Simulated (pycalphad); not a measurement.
Source of the numbers: pycalphad with the COST 507 light-alloy database (1999); pressure 1 atm. The data set is of 1999 and partly superseded. Amounts are mole fractions of atoms.

Task: Give the equilibrium state of Mg-0.8136Si-5.573Cu (wt.%) at 427 °C.

Result: 
```
T = 700.00 K, P = 101325 Pa, N = 1 mol of atoms
G = -28959 J/mol, H = 9770 J/mol, S = 55.33 J/(mol K)  (SER reference)
chemical potentials (J/mol): Mg -28001, Si -76009, Cu -55499
phase             fraction      x(Mg)      x(Si)      x(Cu)
HCP_A3              0.9125     0.9998   3.43e-07   0.000243
CUMG2               0.0656     0.6667       none     0.3333
MG2SI               0.0219     0.6667     0.3333       none
```

Task: Give the equilibrium state of Mg-0.8136Si-5.573Cu (wt.%) at 577 °C.

Result: hcp, fraction 0.702, with <0.01 Si, 0.07 Cu wt.%; liquid, fraction 0.291, with 1.8 Si, 17.5 Cu wt.%; MG2SI, fraction 0.007, with 36.6 Si, no Cu wt.%.

Database names, with the compositions (at.%) that they take in these runs: MG2SI: Mg 67 Si 33; CUMG2: Mg 67 Cu 33. HCP_A3 is hcp. An entry "none" or "no" means that the model of the phase leaves that element out.
